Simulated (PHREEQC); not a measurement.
PHREEQC input (ion-association model, phreeqc.dat):

```
SOLUTION 1
  temp 20
  pressure 300
  units mol/kgw
  pH 7 charge
  F 0.814
  N(-3) 0.287
  Si 0.12
  P 0.021
END
```

Output:

```
Initial solution 1.

-----------------------------Solution composition------------------------------

	Elements           Molality       Moles

	F                 8.140e-01   8.140e-01
	N(-3)             2.870e-01   2.870e-01
	P                 2.100e-02   2.100e-02
	Si                1.200e-01   1.200e-01

----------------------------Description of solution----------------------------

                                       pH  =   2.550      Charge balance
                                       pe  =   4.000
    Specific Conductance (µS/cm,  20°C)  = 16247
                        Density (g/cm³)  =   1.02547
                               Volume (L)  =   1.00063
                        Activity of water  =   0.991
                 Ionic strength (mol/kgw)  =   4.106e-01
                       Mass of water (kg)  =   1.000e+00
                 Total alkalinity (eq/kg)  =  -5.480e-01
                       Temperature (°C)  =  20.00
                           Pressure (atm)  = 300.00
                  Electrical balance (eq)  =   2.101e-13
 Percent error, 100*(Cat-|An|)/(Cat+|An|)  =   0.00
                               Iterations  =  11
                                  Total H  = 1.122704e+02
                                  Total O  = 5.559022e+01

----------------------------Distribution of species----------------------------

                                               Log       Log       Log    mole V
   Species          Molality    Activity  Molality  Activity     Gamma  cm³/mol

   H+              3.637e-03   2.820e-03    -2.439    -2.550    -0.111      0.00
   OH-             4.701e-12   3.076e-12   -11.328   -11.512    -0.184     -1.94
   H2O             5.551e+01   9.911e-01     1.744    -0.004     0.000     17.81
F             8.140e-01
   SiF6-2          1.200e-01   2.854e-02    -0.921    -1.544    -0.624     43.39
   HF              5.559e-02   6.111e-02    -1.255    -1.214     0.041     12.86
   F-              2.835e-02   1.855e-02    -1.547    -1.732    -0.184     -0.07
   HF2-            5.028e-03   3.698e-03    -2.299    -2.432    -0.133     22.47
H(0)          7.561e-17
   H2              3.780e-17   4.155e-17   -16.422   -16.381     0.041     28.48
N(-3)         2.870e-01
   NH4+            2.870e-01   1.771e-01    -0.542    -0.752    -0.210     18.69
   NH3             2.110e-08   2.320e-08    -7.676    -7.635     0.041     24.70
O(0)          0.000e+00
   O2              0.000e+00   0.000e+00   -61.582   -61.541     0.041     29.64
P             2.100e-02
   H2PO4-          1.725e-02   1.222e-02    -1.763    -1.913    -0.150     33.93
   H3PO4           3.744e-03   4.115e-03    -2.427    -2.386     0.041     45.88
   HPO4-2          1.481e-06   3.522e-07    -5.830    -6.453    -0.624      9.99
   PO4-3           2.556e-15   6.985e-17   -14.592   -16.156    -1.563    -15.52
Si            1.200e-01
   SiF6-2          1.200e-01   2.854e-02    -0.921    -1.544    -0.624     43.39
   H4SiO4          8.708e-12   9.571e-12   -11.060   -11.019     0.041     52.96
   H3SiO4-         8.389e-19   5.623e-19   -18.076   -18.250    -0.174     29.13
   H2SiO4-2        5.536e-29   1.393e-29   -28.257   -28.856    -0.599     (0)

------------------------------Saturation indices-------------------------------

  Phase               SI** log IAP   log K(293 K, 300 atm)

  Chalcedony       -7.43    -11.01   -3.58  SiO2
  H2(g)           -13.14    -16.38   -3.24  H2
  H2O(g)           -1.54     -0.00    1.54  H2O
  NH3(g)           -9.40     -7.63    1.77  NH3
  O2(g)           -58.53    -61.54   -3.01  O2
  Quartz           -6.98    -11.01   -4.03  SiO2
  SiO2(a)          -8.16    -11.01   -2.85  SiO2

**For a gas, SI = log10(fugacity). Fugacity = pressure * phi / 1 atm.
  For ideal gases, phi = 1.
```

No solid was allowed to form. Under pressure, the constants of complexes without a molar volume in the database are unreliable. SiF6-2 is the database's only silicon fluoride. Rows of some solids may be left out of the saturation table. The pe isn't typed and stays at its default of 4, so the indices of metals, sulfur and redox gases mean little. The printed conductance leaves out ions that have no diffusion coefficient in the database. Solids without a molar volume get a wrong pressure term in the table.
